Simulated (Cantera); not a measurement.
A perfectly stirred reactor is fed with C2H4 : O2 : N2 = 0.013 : 0.02 : 1 (molar parts), equivalence ratio 1.9, at 100000 Pa; it is held at 1425 K, and followed from long to short residence time.

Computed with Cantera and GRI-Mech 3.0 (53 species, 325 reactions). GRI-Mech 3.0 was tuned for natural gas; its chemistry of ethylene as a main component is partial and can be far from experiment. The temperature is held fixed by assumption; the heat of reaction is taken as removed at once.

Question: What does this change do: 0.0017 parts CH4 added?

Answer: 
```
quantity                  before     after
----------------------  --------  --------
x(C2H4) at τ = 11.0 s    4.54e-5   5.65e-5
x(O2) at τ = 11.0 s     0.000101  0.000109
x(CH4) at τ = 11.0 s    0.000736   0.00103
x(N2O) at τ = 11.0 s    2.00e-10  1.84e-10
x(C2H2) at τ = 11.0 s    0.00246   0.00305
x(C2H4) at τ = 0.120 s  0.000257  0.000330
x(O2) at τ = 0.120 s    0.000731  0.000843
x(CH4) at τ = 0.120 s   0.000463  0.000721
x(N2O) at τ = 0.120 s    2.23e-9   1.66e-9
x(C2H2) at τ = 0.120 s   0.00250   0.00313
```

Question: What does this change do: O2 0.02 to 0.009 parts?

Answer: 
| quantity | before | after |
|---|---|---|
| x(C2H4) at τ = 11.0 s | 4.54e-5 | 8.70e-5 |
| x(O2) at τ = 11.0 s | 0.000101 | 6.37e-5 |
| x(CH4) at τ = 11.0 s | 0.000736 | 0.00109 |
| x(N2O) at τ = 11.0 s | 2.00e-10 | 8.47e-11 |
| x(C2H2) at τ = 11.0 s | 0.00246 | 0.00681 |
| x(C2H4) at τ = 0.120 s | 0.000257 | 0.000480 |
| x(O2) at τ = 0.120 s | 0.000731 | 0.000525 |
| x(CH4) at τ = 0.120 s | 0.000463 | 0.000721 |
| x(N2O) at τ = 0.120 s | 2.23e-9 | 6.53e-10 |
| x(C2H2) at τ = 0.120 s | 0.00250 | 0.00702 |
GRI-Mech 3.0 stops at C3 and has no aromatics, soot or wall deposition, so with more carbon than oxygen in the feed, carbon stays in small species such as C2H2 where larger ones or solid carbon would form.
